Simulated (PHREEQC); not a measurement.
PHREEQC input (ion-association model, phreeqc.dat):

```
SOLUTION 1
  temp 75
  units mmol/kgw
  pH 7 charge
  F 86.3
  Si 13
END
```

Output (species under 1e-08 mol/kgw left out):

```
Initial solution 1.

-----------------------------Solution composition------------------------------

	Elements           Molality       Moles

	F                 8.630e-02   8.630e-02
	Si                1.300e-02   1.300e-02

----------------------------Description of solution----------------------------

                                       pH  =   1.728      Charge balance
                                       pe  =   4.000
    Specific Conductance (µS/cm,  75°C)  = 15838
                        Density (g/cm³)  =   0.97615
                               Volume (L)  =   1.02669
                        Activity of water  =   0.999
                 Ionic strength (mol/kgw)  =   3.248e-02
                       Mass of water (kg)  =   1.000e+00
                 Total alkalinity (eq/kg)  =  -8.630e-02
                       Temperature (°C)  =  75.00
                  Electrical balance (eq)  =  -2.494e-14
 Percent error, 100*(Cat-|An|)/(Cat+|An|)  =  -0.00
                               Iterations  =  11
                                  Total H  = 1.110651e+02
                                  Total O  = 5.551542e+01

----------------------------Distribution of species----------------------------

                                               Log       Log       Log    mole V
   Species          Molality    Activity  Molality  Activity     Gamma  cm³/mol

   H+              2.179e-02   1.872e-02    -1.662    -1.728    -0.066      0.00
   H2O             5.551e+01   9.990e-01     1.744    -0.000     0.000     18.48
F             8.630e-02
   HF              2.169e-02   2.185e-02    -1.664    -1.661     0.003     13.82
   SiF6-2          1.070e-02   5.215e-03    -1.971    -2.283    -0.312     43.13
   F-              3.542e-04   2.920e-04    -3.451    -3.535    -0.084     -2.20
   HF2-            3.333e-05   2.768e-05    -4.477    -4.558    -0.081     22.61
Si            1.300e-02
   SiF6-2          1.070e-02   5.215e-03    -1.971    -2.283    -0.312     43.13
   H4SiO4          2.301e-03   2.318e-03    -2.638    -2.635     0.003     49.53

------------------------------Saturation indices-------------------------------

  Phase               SI** log IAP   log K(348 K,   1 atm)

  Chalcedony        0.42     -2.63   -3.05  SiO2
  H2(g)           -11.66    -14.79   -3.13  H2
  H2O(g)           -0.42     -0.00    0.42  H2O
  O2(g)           -45.88    -48.98   -3.10  O2
  Quartz            0.72     -2.63   -3.35  SiO2
  SiO2(a)          -0.27     -2.63   -2.36  SiO2

**For a gas, SI = log10(fugacity). Fugacity = pressure * phi / 1 atm.
  For ideal gases, phi = 1.
```

Precipitation was switched off in this run. The solution is supersaturated, for example in Quartz (slow to form), Chalcedony (slow to form), so a real one may precipitate; this is no full list. Complexes and solids missing from the database can't appear. At this temperature some constants are extrapolated from 25 °C, and those without enthalpy data are left unchanged. SiF6-2 is the database's only silicon fluoride. Rows of some solids may be left out of the saturation table. The pe isn't typed and stays at its default of 4, so the indices of metals, sulfur and redox gases mean little. The printed conductance leaves out ions that have no diffusion coefficient in the database. Solids whose constants lack an enthalpy keep their 25 °C log K in the table.
